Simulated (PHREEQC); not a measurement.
Dissolve 0.00066 mol Na2S, 0.0032 mol HCl and 6.6e-05 mol FeCl2 per kg of water at 25 °C. Closed to the air; pH follows from the charge balance.

Model: ion-association model, wateq4f.dat, run in PHREEQC.

Task: Give the saturation index SI = log(IAP/K) of Mackinawite (FeS), FeS(ppt) (FeS), before anything precipitates. Which could form?

Result: Mackinawite -4.26; FeS(ppt) -4.99. All of them are undersaturated. (pH 2.75.)

A positive SI says that a solid can form, not how fast.
